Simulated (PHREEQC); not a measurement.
Part of a PHREEQC output (Pitzer model, pitzer.dat) (species under 1e-09 mol/kgw left out):

```
Initial solution 1.

-----------------------------Solution composition------------------------------

	Elements           Molality       Moles

	C(4)              5.800e-01   5.800e-01
	Cl                1.800e+00   1.800e+00
	K                 1.800e+00   1.800e+00
	Na                1.160e+00   1.160e+00
	Si                5.100e-05   5.100e-05

----------------------------Description of solution----------------------------

                                       pH  =  11.574      Charge balance
                                       pe  =   4.000
    Specific Conductance (µS/cm,  25°C)  = 156519
                        Density (g/cm³)  =   1.12581
                               Volume (L)  =   1.06212
                        Activity of water  =   0.918
                 Ionic strength (mol/kgw)  =   3.535e+00
                       Mass of water (kg)  =   1.000e+00
                 Total alkalinity (eq/kg)  =   1.160e+00
                       Total CO2 (mol/kg)  =   5.800e-01
                       Temperature (°C)  =  25.00
                  Electrical balance (eq)  =  -9.747e-10
 Percent error, 100*(Cat-|An|)/(Cat+|An|)  =  -0.00
                               Iterations  =  22
                         Gamma iterations  =   5
                      Osmotic coefficient  =   0.89347
                         Density of water  =   0.99704
                                  Total H  = 1.110217e+02
                                  Total O  = 5.725096e+01

----------------------------Distribution of species----------------------------

                                                    MacInnes  MacInnes
                                MacInnes       Log       Log       Log    mole V
   Species          Molality    Activity  Molality  Activity     Gamma  cm³/mol

   OH-             4.536e-03   3.486e-03    -2.343    -2.458    -0.114      1.49
   H2O             5.551e+01   9.176e-01     1.744    -0.037     0.000     18.07
C(4)          5.800e-01
   CO3-2           5.754e-01   3.600e-02    -0.240    -1.444    -1.204      5.21
   HCO3-           4.608e-03   2.095e-03    -2.336    -2.679    -0.342     32.33
   CO2             9.290e-09   1.335e-08    -8.032    -7.874     0.158     34.43
Cl            1.800e+00
   Cl-             1.800e+00   1.031e+00     0.255     0.013    -0.242     19.66
K             1.800e+00
   K+              1.800e+00   1.004e+00     0.255     0.002    -0.254     11.04
Na            1.160e+00
   Na+             1.160e+00   6.477e-01     0.064    -0.189    -0.253      0.64
Si            5.100e-05
   H3SiO4-         2.937e-05   1.009e-05    -4.532    -4.996    -0.464     29.72
   H2SiO4-2        2.148e-05   2.577e-07    -4.668    -6.589    -1.921     (0)
   H4SiO4          1.510e-07   1.824e-07    -6.821    -6.739     0.082     52.08

------------------------------Saturation indices-------------------------------

  Phase               SI** log IAP   log K(298 K,   1 atm)

  Chalcedony       -3.11     -6.66   -3.55  SiO2
  CO2(g)           -6.41     -7.87   -1.47  CO2
  H2O(g)           -1.54     -0.04    1.50  H2O
  Halite           -1.76     -0.18    1.58  NaCl
  Kalicinite       -3.08    -13.02   -9.94  KHCO3
  Nahcolite        -2.46    -13.21  -10.74  NaHCO3
  Natron           -1.37     -2.19   -0.82  Na2CO3:10H2O
  Quartz           -2.68     -6.66   -3.98  SiO2
  SiO2(a)          -4.00     -6.66   -2.66  SiO2
  Sylvite          -0.89      0.02    0.90  KCl
  Trona            -3.72    -15.10  -11.38  Na3H(CO3)2:2H2O

**For a gas, SI = log10(fugacity). Fugacity = pressure * phi / 1 atm.
  For ideal gases, phi = 1.
```

Question: What share of the Si does its main species hold, and what mean charge does dissolved Si carry?

Answer: H3SiO4- holds 58 % of the Si; over all its species the charge per Si is -1.42.

Precipitation was switched off in this run. In brines, pH and single-ion activities rest on the MacInnes convention. Rows of some solids may be left out of the saturation table. The pe isn't typed and stays at its default of 4, so the indices of metals, sulfur and redox gases mean little.
